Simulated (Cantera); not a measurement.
Cantera with NASA thermochemical tables; ideal gases at 1 bar, condensed phases pure. Values are per mole of reaction as written; species without (g) are pure solids or liquids, kept so even where they would boil at 1 bar. VO: taken at fixed stoichiometry.

3 H₂(g) + 2 V₂O₅ → 4 VO + 6 OH(g), with ΔH° = 1610.2 kJ and ΔS° = 605.6 J/K at 300 K.

Task: How far is the shortcut ΔG° ≈ ΔH°(300 K) − T·ΔS°(300 K) from the full temperature-dependent value at 1223, 1373, 1523, 1673, 1823, 1973, 2123, 2273 K?

Result: 
| T (K) | shortcut (kJ) | full (kJ) | difference (kJ) | difference in log10 K | condensed phases |
|---|---|---|---|---|---|
| 1223 | 869.6 | 924.4 | -54.9 | 2.34 | V₂O₅(l), VO(s) |
| 1373 | 778.7 | 859.9 | -81.1 | 3.09 | V₂O₅(l), VO(s) |
| 1523 | 687.9 | 795.6 | -107.7 | 3.69 | V₂O₅(l), VO(s) |
| 1673 | 597.0 | 731.3 | -134.3 | 4.19 | V₂O₅(l), VO(s) |
| 1823 | 506.2 | 667.1 | -160.8 | 4.61 | V₂O₅(l), VO(s) |
| 1973 | 415.4 | 602.6 | -187.2 | 4.96 | V₂O₅(l), VO(s) |
| 2123 | 324.5 | 531.5 | -207.0 | 5.09 | V₂O₅(l), VO(l) |
| 2273 | 233.7 | 451.2 | -217.5 | 5.00 | V₂O₅(l), VO(l) |
The shortcut ignores heat capacities and the phase changes listed.
